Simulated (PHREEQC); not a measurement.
PHREEQC input (ion-association model, wateq4f.dat):

```
SOLUTION 1
  temp 20
  units mmol/kgw
  pH 7 charge
  S(6) 0.745
  Ni 0.55
  Cl 0.07
  Na 0.07
END
```

Output:

```
Initial solution 1.

-----------------------------Solution composition------------------------------

	Elements           Molality       Moles

	Cl                7.000e-05   7.000e-05
	Na                7.000e-05   7.000e-05
	Ni                5.500e-04   5.500e-04
	S(6)              7.450e-04   7.450e-04

----------------------------Description of solution----------------------------

                                       pH  =   3.452      Charge balance
                                       pe  =   4.000
                        Activity of water  =   1.000
                 Ionic strength (mol/kgw)  =   2.652e-03
                       Mass of water (kg)  =   1.000e+00
                 Total alkalinity (eq/kg)  =  -3.900e-04
                       Temperature (°C)  =  20.00
                  Electrical balance (eq)  =   1.738e-15
 Percent error, 100*(Cat-|An|)/(Cat+|An|)  =   0.00
                               Iterations  =   7
                                  Total H  = 1.110128e+02
                                  Total O  = 5.550920e+01

----------------------------Distribution of species----------------------------

                                               Log       Log       Log    mole V
   Species          Molality    Activity  Molality  Activity     Gamma  cm³/mol

   H+              3.721e-04   3.532e-04    -3.429    -3.452    -0.023      0.00
   OH-             2.034e-11   1.922e-11   -10.692   -10.716    -0.025     (0)
   H2O             5.551e+01   1.000e+00     1.744    -0.000     0.000     18.05
Cl            7.000e-05
   Cl-             6.993e-05   6.608e-05    -4.155    -4.180    -0.025     (0)
   NiCl+           7.131e-08   6.742e-08    -7.147    -7.171    -0.024     (0)
   NiCl2           1.617e-11   1.618e-11   -10.791   -10.791     0.000     (0)
H(0)          1.857e-18
   H2              9.285e-19   9.291e-19   -18.032   -18.032     0.000     (0)
Na            7.000e-05
   Na+             6.981e-05   6.603e-05    -4.156    -4.180    -0.024     (0)
   NaSO4-          1.859e-07   1.760e-07    -6.731    -6.755    -0.024     (0)
Ni            5.500e-04
   Ni+2            5.083e-04   4.061e-04    -3.294    -3.391    -0.097     (0)
   NiSO4           4.160e-05   4.163e-05    -4.381    -4.381     0.000     (0)
   NiCl+           7.131e-08   6.742e-08    -7.147    -7.171    -0.024     (0)
   Ni(SO4)2-2      1.605e-09   1.282e-09    -8.794    -8.892    -0.097     (0)
   NiOH+           1.174e-10   1.110e-10    -9.930    -9.955    -0.024     (0)
   NiCl2           1.617e-11   1.618e-11   -10.791   -10.791     0.000     (0)
   Ni(OH)2         3.253e-16   3.255e-16   -15.488   -15.487     0.000     (0)
   Ni(OH)3-        9.748e-24   9.216e-24   -23.011   -23.035    -0.024     (0)
O(0)          0.000e+00
   O2              0.000e+00   0.000e+00   -57.958   -57.957     0.000     (0)
S(6)          7.450e-04
   SO4-2           6.853e-04   5.492e-04    -3.164    -3.260    -0.096     (0)
   NiSO4           4.160e-05   4.163e-05    -4.381    -4.381     0.000     (0)
   HSO4-           1.792e-05   1.695e-05    -4.747    -4.771    -0.024     (0)
   NaSO4-          1.859e-07   1.760e-07    -6.731    -6.755    -0.024     (0)
   Ni(SO4)2-2      1.605e-09   1.282e-09    -8.794    -8.892    -0.097     (0)

------------------------------Saturation indices-------------------------------

  Phase               SI** log IAP   log K(293 K,   1 atm)

  Bunsenite        -9.24      3.51   12.75  NiO
  H2(g)           -14.90    -18.03   -3.13  H2
  H2O(g)           -1.64     -0.00    1.64  H2O
  Halite           -9.93     -8.36    1.57  NaCl
  Mirabilite      -10.27    -11.62   -1.35  Na2SO4:10H2O
  Morenosite       -4.25     -6.65   -2.40  NiSO4:7H2O
  Ni(OH)2          -6.91      3.51   10.42  Ni(OH)2
  Ni4(OH)6SO4     -28.11      3.89   32.00  Ni4(OH)6SO4
  O2(g)           -55.10    -57.96   -2.85  O2
  Retgersite       -4.60     -6.65   -2.05  NiSO4:6H2O
  Thenardite      -11.45    -11.62   -0.17  Na2SO4

**For a gas, SI = log10(fugacity). Fugacity = pressure * phi / 1 atm.
  For ideal gases, phi = 1.
```

This is a speciation only: nothing precipitates in the calculation. Rows of some solids may be left out of the saturation table. The pe isn't typed and stays at its default of 4, so the indices of metals, sulfur and redox gases mean little.
